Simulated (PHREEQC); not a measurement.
Part of a PHREEQC output (ion-association model, phreeqc.dat) (species under 1e-09 mol/kgw left out):

```
Initial solution 1.

-----------------------------Solution composition------------------------------

	Elements           Molality       Moles

	C(4)              1.600e-05   1.600e-05
	Cl                1.652e-01   1.652e-01
	K                 1.600e-01   1.600e-01
	Mg                2.600e-03   2.600e-03

----------------------------Description of solution----------------------------

                                       pH  =   5.611      Charge balance
                                       pe  =   4.000
    Specific Conductance (µS/cm,  20°C)  = 17530
                        Density (g/cm³)  =   1.00592
                               Volume (L)  =   1.00622
                        Activity of water  =   0.994
                 Ionic strength (mol/kgw)  =   1.678e-01
                       Mass of water (kg)  =   1.000e+00
                 Total alkalinity (eq/kg)  =  -3.040e-16
                       Total CO2 (mol/kg)  =   1.600e-05
                       Temperature (°C)  =  20.00
                  Electrical balance (eq)  =   2.837e-16
 Percent error, 100*(Cat-|An|)/(Cat+|An|)  =   0.00
                               Iterations  =   7
                                  Total H  = 1.110124e+02
                                  Total O  = 5.550625e+01

----------------------------Distribution of species----------------------------

                                               Log       Log       Log    mole V
   Species          Molality    Activity  Molality  Activity     Gamma  cm³/mol

   H+              3.037e-06   2.447e-06    -5.518    -5.611    -0.094      0.00
   OH-             3.849e-09   2.782e-09    -8.415    -8.556    -0.141     -3.81
   H2O             5.551e+01   9.944e-01     1.744    -0.002     0.000     18.05
C(4)          1.600e-05
   CO2             1.297e-05   1.348e-05    -4.887    -4.870     0.017     34.19
   HCO3-           2.998e-06   2.274e-06    -5.523    -5.643    -0.120     25.03
   MgHCO3+         3.335e-08   2.445e-08    -7.477    -7.612    -0.135      5.54
Cl            1.652e-01
   Cl-             1.652e-01   1.207e-01    -0.782    -0.918    -0.136     18.24
K             1.600e-01
   K+              1.600e-01   1.163e-01    -0.796    -0.934    -0.138      9.14
Mg            2.600e-03
   Mg+2            2.600e-03   9.371e-04    -2.585    -3.028    -0.443    -20.83
   MgHCO3+         3.335e-08   2.445e-08    -7.477    -7.612    -0.135      5.54
   MgOH+           1.127e-09   8.736e-10    -8.948    -9.059    -0.111     (0)

------------------------------Saturation indices-------------------------------

  Phase               SI** log IAP   log K(293 K,   1 atm)

  CO2(g)           -3.46     -4.87   -1.41  CO2
  H2(g)           -19.26    -22.35   -3.09  H2
  H2O(g)           -1.64     -0.00    1.63  H2O
  O2(g)           -46.47    -49.32   -2.85  O2
  Sylvite          -2.73     -1.85    0.87  KCl

**For a gas, SI = log10(fugacity). Fugacity = pressure * phi / 1 atm.
  For ideal gases, phi = 1.
```

Question: What share of the C does its main species hold, and what mean charge does dissolved C carry?

Answer: CO2 holds 81 % of the C; over all its species the charge per C is -0.19.

This is a speciation only: nothing precipitates in the calculation. Rows of some solids may be left out of the saturation table. The pe isn't typed and stays at its default of 4, so the indices of metals, sulfur and redox gases mean little.
